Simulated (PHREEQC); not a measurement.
PHREEQC input (ion-association model, wateq4f.dat):

```
SOLUTION 1
  temp 70
  units mol/kgw
  pH 7 charge
  Cl 0.0108
  Cu(2) 0.0054
  S(6) 0.08562
  Na 0.17
END
```

Output (species under 1e-08 mol/kgw left out):

```
Initial solution 1.

-----------------------------Solution composition------------------------------

	Elements           Molality       Moles

	Cl                1.080e-02   1.080e-02
	Cu(2)             5.400e-03   5.400e-03
	Na                1.700e-01   1.700e-01
	S(6)              8.562e-02   8.562e-02

----------------------------Description of solution----------------------------

                                       pH  =   3.828      Charge balance
                                       pe  =   4.000
                        Activity of water  =   0.996
                 Ionic strength (mol/kgw)  =   2.268e-01
                       Mass of water (kg)  =   1.000e+00
                 Total alkalinity (eq/kg)  =  -1.240e-03
                       Temperature (°C)  =  70.00
                  Electrical balance (eq)  =   1.094e-10
 Percent error, 100*(Cat-|An|)/(Cat+|An|)  =   0.00
                               Iterations  =   6
                                  Total H  = 1.110137e+02
                                  Total O  = 5.584870e+01

----------------------------Distribution of species----------------------------

                                               Log       Log       Log    mole V
   Species          Molality    Activity  Molality  Activity     Gamma  cm³/mol

   H+              1.908e-04   1.485e-04    -3.719    -3.828    -0.109      0.00
   H2O             5.551e+01   9.957e-01     1.744    -0.002     0.000     18.43
Cl            1.080e-02
   Cl-             1.067e-02   7.263e-03    -1.972    -2.139    -0.167     (0)
   CuCl+           1.323e-04   9.109e-05    -3.879    -4.041    -0.162     (0)
   CuCl2           5.146e-07   5.422e-07    -6.289    -6.266     0.023     (0)
Cu(2)         5.400e-03
   CuSO4           2.873e-03   3.027e-03    -2.542    -2.519     0.023     (0)
   Cu+2            2.394e-03   6.869e-04    -2.621    -3.163    -0.542     (0)
   CuCl+           1.323e-04   9.109e-05    -3.879    -4.041    -0.162     (0)
   CuCl2           5.146e-07   5.422e-07    -6.289    -6.266     0.023     (0)
   Cu2(OH)2+2      1.667e-07   4.504e-08    -6.778    -7.346    -0.568     (0)
   CuOH+           6.688e-08   4.606e-08    -7.175    -7.337    -0.162     (0)
Na            1.700e-01
   Na+             1.538e-01   1.102e-01    -0.813    -0.958    -0.145     (0)
   NaSO4-          1.618e-02   1.166e-02    -1.791    -1.933    -0.143     (0)
S(6)          8.562e-02
   SO4-2           6.551e-02   1.648e-02    -1.184    -1.783    -0.599     (0)
   NaSO4-          1.618e-02   1.166e-02    -1.791    -1.933    -0.143     (0)
   CuSO4           2.873e-03   3.027e-03    -2.542    -2.519     0.023     (0)
   HSO4-           1.050e-03   7.355e-04    -2.979    -3.133    -0.154     (0)

------------------------------Saturation indices-------------------------------

  Phase               SI** log IAP   log K(343 K,   1 atm)

  Antlerite        -4.26      4.03    8.29  Cu3(OH)4SO4
  Atacamite        -2.53      3.01    5.54  Cu2(OH)3Cl
  Brochantite      -6.82      8.52   15.34  Cu4(OH)6SO4
  Chalcanthite     -2.45     -4.96   -2.50  CuSO4:5H2O
  Cu(OH)2          -2.68      4.49    7.17  Cu(OH)2
  CuOCuSO4         -8.57     -0.45    8.11  CuO:CuSO4
  CuSO4            -6.21     -4.95    1.27  CuSO4
  H2(g)           -15.66    -18.98   -3.32  H2
  H2O(g)           -0.50     -0.00    0.50  H2O
  Halite           -4.77     -3.10    1.67  NaCl
  Langite          -4.46      8.52   12.98  Cu4(OH)6SO4:H2O
  Melanothallite   -9.99     -7.44    2.55  CuCl2
  Mirabilite       -4.43     -3.72    0.71  Na2SO4:10H2O
  O2(g)           -38.73    -41.81   -3.09  O2
  Tenorite         -1.66      4.49    6.16  CuO
  Thenardite       -3.47     -3.70   -0.23  Na2SO4

**For a gas, SI = log10(fugacity). Fugacity = pressure * phi / 1 atm.
  For ideal gases, phi = 1.
```

Precipitation was switched off in this run. Species that the database lacks are ignored. At this temperature some constants are extrapolated from 25 °C, and those without enthalpy data are left unchanged. Rows of some solids may be left out of the saturation table. The pe isn't typed and stays at its default of 4, so the indices of metals, sulfur and redox gases mean little. Solids whose constants lack an enthalpy keep their 25 °C log K in the table.
